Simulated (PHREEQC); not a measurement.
Part of a PHREEQC output (ion-association model, wateq4f.dat) (species under 1e-09 mol/kgw left out):

```
Initial solution 1.

-----------------------------Solution composition------------------------------

	Elements           Molality       Moles

	C(4)              3.317e-02   3.317e-02  Equilibrium with CO2(g)
	Na                4.302e-02   4.302e-02
	Se(6)             5.100e-04   5.100e-04

----------------------------Description of solution----------------------------

                                       pH  =   9.520      Charge balance
                                       pe  =   4.000
                        Activity of water  =   0.999
                 Ionic strength (mol/kgw)  =   4.733e-02
                       Mass of water (kg)  =   1.000e+00
                 Total alkalinity (eq/kg)  =   4.200e-02
                       Total CO2 (mol/kg)  =   3.317e-02
                       Temperature (°C)  =  25.00
                  Electrical balance (eq)  =   4.497e-11
 Percent error, 100*(Cat-|An|)/(Cat+|An|)  =   0.00
                               Iterations  =   8
                                  Total H  = 1.110368e+02
                                  Total O  = 5.560781e+01

----------------------------Distribution of species----------------------------

                                               Log       Log       Log    mole V
   Species          Molality    Activity  Molality  Activity     Gamma  cm³/mol

   OH-             4.065e-05   3.314e-05    -4.391    -4.480    -0.089     (0)
   H2O             5.551e+01   9.987e-01     1.744    -0.001     0.000     18.07
C(4)          3.317e-02
   HCO3-           2.399e-02   1.995e-02    -1.620    -1.700    -0.080     (0)
   CO3-2           6.483e-03   3.101e-03    -2.188    -2.508    -0.320     (0)
   NaCO3-          2.315e-03   1.925e-03    -2.635    -2.716    -0.080     (0)
   NaHCO3          3.700e-04   3.741e-04    -3.432    -3.427     0.005     (0)
   CO2             1.341e-05   1.355e-05    -4.873    -4.868     0.005     (0)
Na            4.302e-02
   Na+             4.033e-02   3.334e-02    -1.394    -1.477    -0.083     (0)
   NaCO3-          2.315e-03   1.925e-03    -2.635    -2.716    -0.080     (0)
   NaHCO3          3.700e-04   3.741e-04    -3.432    -3.427     0.005     (0)
Se(6)         5.100e-04
   SeO4-2          5.100e-04   2.355e-04    -3.292    -3.628    -0.336     (0)

------------------------------Saturation indices-------------------------------

  Phase               SI** log IAP   log K(298 K,   1 atm)

  CO2(g)           -3.40     -4.87   -1.47  CO2
  H2(g)           -27.04    -30.19   -3.15  H2
  H2O(g)           -1.51     -0.00    1.51  H2O
  Nahcolite        -2.63     -3.18   -0.55  NaHCO3
  Natron           -4.16     -5.47   -1.31  Na2CO3:10H2O
  O2(g)           -29.11    -32.00   -2.89  O2
  Thermonatrite    -5.59     -5.46    0.12  Na2CO3:H2O
  Trona            -7.85     -8.64   -0.80  NaHCO3:Na2CO3:2H2O

**For a gas, SI = log10(fugacity). Fugacity = pressure * phi / 1 atm.
  For ideal gases, phi = 1.
```

Question: What share of the Na does its main species hold, and what mean charge does dissolved Na carry?

Answer: Na+ holds 94 % of the Na; over all its species the charge per Na is 0.88.

This is a speciation only: nothing precipitates in the calculation. Rows of some solids may be left out of the saturation table. The pe isn't typed and stays at its default of 4, so the indices of metals, sulfur and redox gases mean little.
